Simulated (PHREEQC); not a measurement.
0.66 g of hydrous ferric oxide (600 m²/g; 0.2 weak and 0.005 strong sites per Fe, Dzombak-Morel constants, diffuse double layer) in 1 kg of water with 0.3 mol/kgw of an inert sodium salt and 5e-06 mol NiCl2, 1.6e-06 mol NaH2PO4 and 1.1e-05 mol NaAsO2, at 25 °C; the pH is set by adding NaOH or the inert anion's acid. The system is closed to oxygen. The system is closed to CO2. Precipitation was switched off in this run.

The numbers come from PHREEQC with the ion-association model, wateq4f.dat.

Question: Predict Ni sorbed (%) at pH = 4.12, 4.5.

Answer: 
```csv
pH,Ni sorbed (%)
4.12,0.0
4.5,0.1
```

H3PO4, which wateq4f.dat lacks, is added to it with the constant of phreeqc.dat. The database has no phosphate complexes of Ni. The oxide is taken as insoluble; below pH 4 it would dissolve.
